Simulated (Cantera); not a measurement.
Input: 1 mol acetone, 0.17 mol NH3, 44 mol N2, 0.011 mol O2, equilibrated at 17.0 mbar.

Equilibrium computed with Cantera from the NASA thermochemical tables; the gas is ideal and each condensed phase is pure. Candidate condensed phases: C, C6H6, C7H8, C8H18, H2O; 136 gas species. The feed counts by its element totals alone. Rates play no part.

### Question
What share of the C ends up in condensed phases as a function of T (K), at 1448, 1598, 1748, 1898, 2048, 2198, 2348, 2498?

### Answer
| T (K) | C condensed (%) | as |
|---|---|---|
| 1448 | 65.6 | C(graphite) |
| 1598 | 65.1 | C(graphite) |
| 1748 | 64.0 | C(graphite) |
| 1898 | 61.9 | C(graphite) |
| 2048 | 58.4 | C(graphite) |
| 2198 | 53.4 | C(graphite) |
| 2348 | 46.7 | C(graphite) |
| 2498 | 38.7 | C(graphite) |
